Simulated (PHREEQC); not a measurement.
A made-up water analysis in mmol/kgw, 25 °C, pH 7.98, pe 9.4:

```csv
constituent,mmol/kgw
Na,356
K,8.18
Ca,6.67
Mg,196
Cl,428
S(6),35.1
Alkalinity (meq/kgw),0.0502
Ni,0.282
Ba,0.02
Cd,0.483
```

Cl is adjusted to close the charge balance.
Valence states are taken as typed.

Computed with PHREEQC (ion-association model, wateq4f.dat).

Precipitation was switched off in this run.

Question: Order these Cd species by the share of Cd that they hold, largest first: Cd+2, CdCl3-, CdOHCl, CdCl2, CdCl+.

Answer: CdCl2 (42 %), CdCl+ (38 %), CdCl3- (18 %), Cd+2 (2.0 %), CdOHCl (0.91 %)

The pH is 7.98 and the ionic strength 0.923 mol/kgw. The solution is supersaturated, for example in Barite, Ni(OH)2, so a real one may precipitate; this is no full list. Ionic strength above about 0.7 mol/kgw puts this run outside the model's range. Species that the database lacks are ignored.
